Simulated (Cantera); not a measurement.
Standard-state values (1 bar) from the NASA 1993 polynomials, evaluated with Cantera. Values are per mole of reaction as written; species without (g) are pure solids or liquids, kept so even where they would boil at 1 bar.

Problem. Between 698 and 1098 K, where is each reaction favourable under standard conditions?
- 2 CrN + 3 NO(g) → Cr₂O₃ + 5 N(g)

Solution. 
- 2 CrN + 3 NO(g) → Cr₂O₃ + 5 N(g): ΔG° is 1086 kJ at 698 K and 1017 kJ at 1098 K; it stays positive (K < 1). ΔH° is 1211 kJ and ΔS° 177 J/K at 1098 K.
